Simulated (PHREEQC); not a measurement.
PHREEQC input (ion-association model, phreeqc.dat):

```
SOLUTION 1
  temp 25
  units mol/kgw
  pH 7 charge
  Br 0.28
  Na 0.28
  Cl 0.172
  Fe(2) 0.086
  Si 0.0014
END
```

Output:

```
Initial solution 1.

-----------------------------Solution composition------------------------------

	Elements           Molality       Moles

	Br                2.800e-01   2.800e-01
	Cl                1.720e-01   1.720e-01
	Fe(2)             8.600e-02   8.600e-02
	Na                2.800e-01   2.800e-01
	Si                1.400e-03   1.400e-03

----------------------------Description of solution----------------------------

                                       pH  =   5.567      Charge balance
                                       pe  =   4.000
    Specific Conductance (µS/cm,  25°C)  = 38173
                        Density (g/cm³)  =   1.02818
                               Volume (L)  =   1.01135
                        Activity of water  =   0.986
                 Ionic strength (mol/kgw)  =   5.298e-01
                       Mass of water (kg)  =   1.000e+00
                 Total alkalinity (eq/kg)  =  -1.038e-18
                       Temperature (°C)  =  25.00
                  Electrical balance (eq)  =   2.956e-16
 Percent error, 100*(Cat-|An|)/(Cat+|An|)  =   0.00
                               Iterations  =   6
                                  Total H  = 1.110180e+02
                                  Total O  = 5.551182e+01

----------------------------Distribution of species----------------------------

                                               Log       Log       Log    mole V
   Species          Molality    Activity  Molality  Activity     Gamma  cm³/mol

   H+              3.554e-06   2.710e-06    -5.449    -5.567    -0.118      0.00
   OH-             5.866e-09   3.683e-09    -8.232    -8.434    -0.202     -2.87
   H2O             5.551e+01   9.861e-01     1.744    -0.006     0.000     18.07
Br            2.800e-01
   Br-             2.800e-01   1.702e-01    -0.553    -0.769    -0.216     25.16
Cl            1.720e-01
   Cl-             1.679e-01   1.085e-01    -0.775    -0.965    -0.190     18.71
   FeCl+           4.097e-03   3.011e-03    -2.388    -2.521    -0.134     (0)
Fe(2)         8.600e-02
   Fe+2            8.190e-02   2.011e-02    -1.087    -1.697    -0.610    -20.84
   FeCl+           4.097e-03   3.011e-03    -2.388    -2.521    -0.134     (0)
   FeOH+           3.415e-06   2.314e-06    -5.467    -5.636    -0.169     (0)
   Fe(OH)2         6.343e-12   7.166e-12   -11.198   -11.145     0.053     (0)
   Fe(OH)3-        1.430e-16   9.689e-17   -15.845   -16.014    -0.169     (0)
H(0)          9.204e-23
   H2              4.602e-23   5.199e-23   -22.337   -22.284     0.053     28.61
Na            2.800e-01
   Na+             2.800e-01   2.008e-01    -0.553    -0.697    -0.144     -0.61
   NaOH            6.545e-20   7.394e-20   -19.184   -19.131     0.053     (0)
O(0)          0.000e+00
   O2              0.000e+00   0.000e+00   -47.877   -47.824     0.053     30.40
Si            1.400e-03
   H4SiO4          1.400e-03   1.581e-03    -2.854    -2.801     0.053     52.08
   H3SiO4-         1.332e-07   8.605e-08    -6.876    -7.065    -0.190     28.63
   H2SiO4-2        9.606e-15   2.160e-15   -14.017   -14.666    -0.648     (0)

------------------------------Saturation indices-------------------------------

  Phase               SI** log IAP   log K(298 K,   1 atm)

  Chalcedony        0.76     -2.79   -3.55  SiO2
  H2(g)           -19.18    -22.28   -3.10  H2
  H2O(g)           -1.51     -0.01    1.50  H2O
  Halite           -3.23     -1.66    1.57  NaCl
  O2(g)           -44.93    -47.82   -2.89  O2
  Quartz            1.19     -2.79   -3.98  SiO2
  SiO2(a)          -0.08     -2.79   -2.71  SiO2

**For a gas, SI = log10(fugacity). Fugacity = pressure * phi / 1 atm.
  For ideal gases, phi = 1.
```

Precipitation was switched off in this run. Saturation is exceeded, for instance for Quartz (slow to form), Chalcedony (slow to form); the values hold only as long as no solid forms. Species that the database lacks are ignored. Rows of some solids may be left out of the saturation table. The pe isn't typed and stays at its default of 4, so the indices of metals, sulfur and redox gases mean little.
